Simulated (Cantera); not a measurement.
Charge: 1 mol FeS2, 720 mol H2, 21 mol N2.

Method: chemical equilibrium by Gibbs-energy minimisation in Cantera with the NASA 1993 tables (ideal gas, pure condensed phases). Candidate condensed phases: Fe, FeS, FeS2, S; 16 gas species. Mutual solubility and eutectic melting of coexisting phases are not modelled. FeS: taken at fixed stoichiometry. Equilibrium is a limit: real reactors are often held back by kinetics, nucleation or transport.

Stable condensed phases, one row left out:

```
T in K \ P in Pa
              10      68     460    3200   22000  150000 1000000
   2150        A       A       A       A       A       B       B
   2050        A       A       A       A       A       B       B
   1950        A       A       A       A       B       B       B
   1750        A       A       A       B       B       B       B
   1650        A       A       B       B       B       B       B
   1550        A       B       B       B       B       B       B
   1450        B       B       B       B       B       B       B
   1350        B       B       B       B       B       B       B
   1250        B       B       B       B       B       B       B
   1150        B       B       B       B       B       B       B
   1050        C       C       C       C       C       C       C
    950        D       D       D       D       D       D       D
```

A: gas only; B: Fe; C: Fe + FeS; D: FeS.

**Question.** Give the row for 1850 K.

**Answer.** 10: gas only; 68: gas only; 460: gas only; 3200: gas only; 22000: Fe; 150000: Fe; 1000000: Fe.
